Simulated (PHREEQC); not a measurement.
Solution (15 °C): 0.098 mol/kgw HI, 3.6e-05 mol/kgw MgBr2 and 0.00038 mol/kgw K2SO4. Closed to the air; pH follows from the charge balance.

The numbers come from PHREEQC with the ion-association model, wateq4f.dat.

Precipitation was switched off in this run.

### Question
Estimate the pH.

### Answer
pH 1.09.

### Question
In which forms is S present?

### Answer
HSO4- 76 %, SO4-2 24 % of the S.
